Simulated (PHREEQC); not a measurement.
Part of a PHREEQC output (ion-association model, phreeqc.dat) (species under 1e-09 mol/kgw left out):

```
Initial solution 1.

-----------------------------Solution composition------------------------------

	Elements           Molality       Moles

	F                 8.400e-01   8.400e-01
	N(-3)             2.400e-01   2.400e-01
	S(6)              1.400e-03   1.400e-03
	Si                1.200e-01   1.200e-01

----------------------------Description of solution----------------------------

                                       pH  =   1.913      Charge balance
                                       pe  =   4.000
    Specific Conductance (µS/cm,  25°C)  = 17695
                        Density (g/cm³)  =   1.01184
                               Volume (L)  =   1.01193
                        Activity of water  =   0.992
                 Ionic strength (mol/kgw)  =   3.761e-01
                       Mass of water (kg)  =   1.000e+00
                 Total alkalinity (eq/kg)  =  -6.028e-01
                       Temperature (°C)  =  25.00
                           Pressure (atm)  = 50.00
                  Electrical balance (eq)  =  -4.773e-10
 Percent error, 100*(Cat-|An|)/(Cat+|An|)  =  -0.00
                               Iterations  =  14
                                  Total H  = 1.120952e+02
                                  Total O  = 5.551182e+01

----------------------------Distribution of species----------------------------

                                               Log       Log       Log    mole V
   Species          Molality    Activity  Molality  Activity     Gamma  cm³/mol

   H+              1.578e-02   1.222e-02    -1.802    -1.913    -0.111      0.00
   H2O             5.551e+01   9.916e-01     1.744    -0.004     0.000     18.03
F             8.400e-01
   SiF6-2          1.200e-01   2.867e-02    -0.921    -1.543    -0.622     44.57
   HF              1.031e-01   1.125e-01    -0.987    -0.949     0.038     12.60
   F-              9.599e-03   6.298e-03    -2.018    -2.201    -0.183     -0.64
   HF2-            3.638e-03   2.660e-03    -2.439    -2.575    -0.136     22.62
N(-3)         2.400e-01
   NH4+            2.396e-01   1.486e-01    -0.621    -0.828    -0.208     18.42
   NH4SO4-         4.287e-04   3.134e-04    -3.368    -3.504    -0.136     39.06
   NH3             6.274e-09   6.842e-09    -8.202    -8.165     0.038     24.50
S(6)          1.400e-03
   SO4-2           7.156e-04   1.651e-04    -3.145    -3.782    -0.637     16.45
   NH4SO4-         4.287e-04   3.134e-04    -3.368    -3.504    -0.136     39.06
   HSO4-           2.557e-04   1.870e-04    -3.592    -3.728    -0.136     40.68
Si            1.200e-01
   SiF6-2          1.200e-01   2.867e-02    -0.921    -1.543    -0.622     44.57

------------------------------Saturation indices-------------------------------

  Phase               SI** log IAP   log K(298 K,  50 atm)

  Chalcedony       -7.27    -10.81   -3.55  SiO2
  H2(g)           -11.87    -15.00   -3.13  H2
  H2O(g)           -1.49     -0.00    1.49  H2O
  NH3(g)           -9.94     -8.16    1.77  NH3
  O2(g)           -59.51    -62.43   -2.92  O2
  Quartz           -6.84    -10.81   -3.97  SiO2
  SiO2(a)          -8.09    -10.81   -2.73  SiO2

**For a gas, SI = log10(fugacity). Fugacity = pressure * phi / 1 atm.
  For ideal gases, phi = 1.
```

What share of the F does its main species hold, and what mean charge does dissolved F carry?

SiF6-2 holds 86 % of the F; over all its species the charge per F is -0.30.

This is a speciation only: nothing precipitates in the calculation. Complexes and solids missing from the database can't appear. Under pressure, the constants of complexes without a molar volume in the database are unreliable. SiF6-2 is the database's only silicon fluoride. Rows of some solids may be left out of the saturation table. The pe isn't typed and stays at its default of 4, so the indices of metals, sulfur and redox gases mean little. The printed conductance leaves out ions that have no diffusion coefficient in the database. Solids without a molar volume get a wrong pressure term in the table.
